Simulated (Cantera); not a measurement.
Cantera with NASA thermochemical tables; ideal gases at 1 bar, condensed phases pure. Values are per mole of reaction as written; species without (g) are pure solids or liquids, kept so even where they would boil at 1 bar.

2 N(g) + 3 BaF2 → 3 Ba + 2 NF3(g)

```json
[
 {"T (K)": "523", "ΔH° (kJ)": "(withheld)", "ΔS° (J/K)": "(withheld)", "ΔG° (kJ)": "(withheld)", "log10 K": "(withheld)"},
 {"T (K)": "548", "ΔH° (kJ)": "2403.2", "ΔS° (J/K)": "79.2", "ΔG° (kJ)": "2359.8", "log10 K": "-224.93"},
 {"T (K)": "573", "ΔH° (kJ)": "(withheld)", "ΔS° (J/K)": "(withheld)", "ΔG° (kJ)": "(withheld)", "log10 K": "(withheld)"},
 {"T (K)": "598", "ΔH° (kJ)": "2401.1", "ΔS° (J/K)": "75.6", "ΔG° (kJ)": "2355.9", "log10 K": "-205.78"},
 {"T (K)": "623", "ΔH° (kJ)": "(withheld)", "ΔS° (J/K)": "(withheld)", "ΔG° (kJ)": "(withheld)", "log10 K": "(withheld)"}
]
```

Question: Complete the blanks.

Answer: 
- 523, ΔH° (kJ): 2404.3
- 523, ΔS° (J/K): 81.3
- 523, ΔG° (kJ): 2361.8
- 523, log10 K: -235.88
- 573, ΔH° (kJ): 2402.1
- 573, ΔS° (J/K): 77.4
- 573, ΔG° (kJ): 2357.8
- 573, log10 K: -214.93
- 623, ΔH° (kJ): 2400.1
- 623, ΔS° (J/K): 74.0
- 623, ΔG° (kJ): 2354.0
- 623, log10 K: -197.37
